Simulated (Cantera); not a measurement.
## Reactions in the system Cl-H-N-Ti

Standard-state values (1 bar) from the NASA 1993 polynomials, evaluated with Cantera. Values are per mole of reaction as written; species without (g) are pure solids or liquids, kept so even where they would boil at 1 bar.

N2(g) + 4 H2(g) + 2 TiCl4 → 2 TiCl3(g) + 2 NH4Cl

```json
[
 {"T (K)": "423", "ΔH° (kJ)": "-110.8", "ΔS° (J/K)": "-427.8", "ΔG° (kJ)": "70.2", "log10 K": "-8.67"},
 {"T (K)": "448", "ΔH° (kJ)": "-112.3", "ΔS° (J/K)": "-431.4", "ΔG° (kJ)": "80.9", "log10 K": "-9.44"},
 {"T (K)": "473", "ΔH° (kJ)": "-106.6", "ΔS° (J/K)": "-418.8", "ΔG° (kJ)": "91.5", "log10 K": "-10.11"},
 {"T (K)": "498", "ΔH° (kJ)": "-109.1", "ΔS° (J/K)": "-424.0", "ΔG° (kJ)": "102.0", "log10 K": "-10.70"},
 {"T (K)": "523", "ΔH° (kJ)": "-111.4", "ΔS° (J/K)": "-428.6", "ΔG° (kJ)": "112.7", "log10 K": "-11.26"},
 {"T (K)": "548", "ΔH° (kJ)": "-113.6", "ΔS° (J/K)": "-432.7", "ΔG° (kJ)": "123.5", "log10 K": "-11.77"}
]
```

TiCl2 + 2 NH4Cl → TiCl4 + 2 N(g) + 4 H2(g)

| T (K) | ΔH° (kJ) | ΔS° (J/K) | ΔG° (kJ) | log10 K |
|---|---|---|---|---|
| 423 | 1290.6 | 818.3 | 944.4 | -116.62 |
| 448 | 1290.9 | 819.1 | 923.9 | -107.73 |
| 473 | 1283.9 | 803.9 | 903.7 | -99.80 |
| 498 | 1285.2 | 806.5 | 883.6 | -92.68 |
| 523 | 1286.4 | 808.8 | 863.4 | -86.23 |
| 548 | 1287.4 | 810.7 | 843.1 | -80.37 |
